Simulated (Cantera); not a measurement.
Cantera run:

```python
import numpy as np
import cantera as ct

gas_names = """
    S2 CS2
""".split()
cond_names = """
    K(cr) K(L) K2S(1) K2S(2) K2S(3) K2S(L) Mg(cr) Mg(L) MgS(s) Pb(cr) Pb(L) PbS(s) PbS(L) C(gr)
""".split()


# ... load() reads the species with a 1 bar reference pressure and builds the phases ...
species = {s.name: s for s in load("nasa_gas.yaml", gas_names) + load("nasa_condensed.yaml", cond_names)}
# Each term lists the table entries of one substance; the one whose range holds T is used.
reactions = {
    '4 K + S2(g) = 2 K2S':
        [(-4, ['K(cr)', 'K(L)']), (-1, ['S2']), (2, ['K2S(1)', 'K2S(2)', 'K2S(3)', 'K2S(L)'])],
    '2 Mg + S2(g) = 2 MgS':
        [(-2, ['Mg(cr)', 'Mg(L)']), (-1, ['S2']), (2, ['MgS(s)'])],
    '2 Pb + S2(g) = 2 PbS':
        [(-2, ['Pb(cr)', 'Pb(L)']), (-1, ['S2']), (2, ['PbS(s)', 'PbS(L)'])],
    'C + S2(g) = CS2(g)':
        [(-1, ['C(gr)']), (-1, ['S2']), (1, ['CS2'])],
}


def pick(names, T):
    return next(species[n] for n in names if species[n].thermo.min_temp <= T <= species[n].thermo.max_temp)


results = []
for label, terms in reactions.items():
    print(label)
    print("     T/K   dH/kJ  dS/(J/K)   dG/kJ   log10 K")
    for T in [425, 525, 625, 725, 825, 925, 1025, 1125]:
        used = [(nu, pick(names, T)) for nu, names in terms]
        dH = sum(nu * s.thermo.h(T) for nu, s in used) / 1e6
        dS = sum(nu * s.thermo.s(T) for nu, s in used) / 1e3
        dG = dH - T * dS / 1e3
        logK = -dG * 1e6 / (ct.gas_constant * T * np.log(10))
        results.append((label, T, dH, dS, dG, logK, [s.name for _, s in used]))
        print(f"{T:8g} {dH:8.1f} {dS:8.1f} {dG:8.1f} {logK:8.2f}")
```

It prints:

```
4 K + S2(g) = 2 K2S
     T/K   dH/kJ  dS/(J/K)   dG/kJ   log10 K
     425   -891.9   -287.2   -769.9    94.62
     525   -891.9   -287.1   -741.1    73.74
     625   -890.9   -285.4   -712.5    59.55
     725   -889.7   -283.7   -684.1    49.28
     825   -888.2   -281.7   -655.8    41.52
     925   -884.0   -277.0   -627.8    35.45
    1025   -871.8   -264.5   -600.7    30.61
    1125   -854.9   -248.7   -575.1    26.70
2 Mg + S2(g) = 2 MgS
     T/K   dH/kJ  dS/(J/K)   dG/kJ   log10 K
     425   -818.7   -189.6   -738.2    90.72
     525   -817.9   -187.8   -719.3    71.57
     625   -817.1   -186.4   -700.6    58.55
     725   -816.4   -185.4   -682.0    49.14
     825   -815.9   -184.7   -663.5    42.01
     925   -832.4   -202.6   -645.0    36.42
    1025   -832.7   -202.8   -624.8    31.84
    1125   -832.8   -203.0   -604.5    28.07
2 Pb + S2(g) = 2 PbS
     T/K   dH/kJ  dS/(J/K)   dG/kJ   log10 K
     425   -323.5   -171.0   -250.9    30.83
     525   -322.5   -168.7   -233.9    23.27
     625   -331.2   -183.1   -216.7    18.11
     725   -330.2   -181.7   -198.5    14.30
     825   -329.1   -180.2   -180.4    11.42
     925   -327.7   -178.6   -162.4     9.17
    1025   -326.1   -177.0   -144.7     7.37
    1125   -324.3   -175.3   -127.1     5.90
C + S2(g) = CS2(g)
     T/K   dH/kJ  dS/(J/K)   dG/kJ   log10 K
     425    -10.9      5.4    -13.2     1.63
     525    -10.6      6.1    -13.8     1.37
     625    -10.4      6.5    -14.4     1.21
     725    -10.2      6.8    -15.1     1.09
     825    -10.1      6.9    -15.8     1.00
     925    -10.0      7.0    -16.5     0.93
    1025     -9.9      7.1    -17.2     0.88
    1125     -9.9      7.1    -17.9     0.83
```

Standard-state values (1 bar) from the NASA 1993 polynomials, evaluated with Cantera. Condensed species are held in their standard states even where they would react or evaporate.
